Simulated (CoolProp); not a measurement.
The fluid at 293.15 K and 1.16 MPa (liquid) is heated at constant pressure to 363.4 K. The same conditions are run with several fluids, on thermodynamics alone (safety and materials aside).

The numbers come from the reference Helmholtz-energy equation of state of each fluid (n-dodecane: Lemmon 2004; n-octane: Beckmüller 2019; the fluoroketone C6F12O (FK-5-1-12): McLinden 2015; n-perfluorobutane: Gao 2022; cyclohexane: Zhou 2014) in CoolProp.

Task: Rank n-dodecane, n-octane, the fluoroketone C6F12O (FK-5-1-12), n-perfluorobutane, cyclohexane by heat (kJ/kg), highest first.

Result: n-octane (165), n-dodecane (163), n-perfluorobutane (144), cyclohexane (141), the fluoroketone C6F12O (FK-5-1-12) (79.2)

```tsv
fluid	final phase	final density (kg/m³)
n-dodecane	liquid	698
n-octane	liquid	645
the fluoroketone C6F12O (FK-5-1-12)	liquid	1390
n-perfluorobutane	gas	123
cyclohexane	liquid	711
```
